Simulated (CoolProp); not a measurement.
The fluid at 293.15 K and 3.97 MPa is throttled through a valve to 1.77 MPa with no heat exchange. The same conditions are run with several fluids, on thermodynamics alone (safety and materials aside).

Model: reference Helmholtz-energy equation of state of each fluid (R1233zd(E): Akasaka 2022; isohexane: Lemmon 2006; acetone: Lemmon 2006; propylene glycol: Eisenbach 2021; carbonyl sulfide: Lemmon 2006), in CoolProp.

```csv
fluid,temperature change (K),final density (kg/m³)
R1233zd(E),+0.7,[?]
isohexane,[?],[?]
acetone,[?],[?]
propylene glycol,+0.7,[?]
carbonyl sulfide,[?],1010
```

Q: Fill in the missing entries.

A: 
- R1233zd(E), final density (kg/m³): 1280
- isohexane, temperature change (K): +0.9
- isohexane, final density (kg/m³): 654
- acetone, temperature change (K): +0.8
- acetone, final density (kg/m³): 791
- propylene glycol, final density (kg/m³): 1040
- carbonyl sulfide, temperature change (K): +0.3
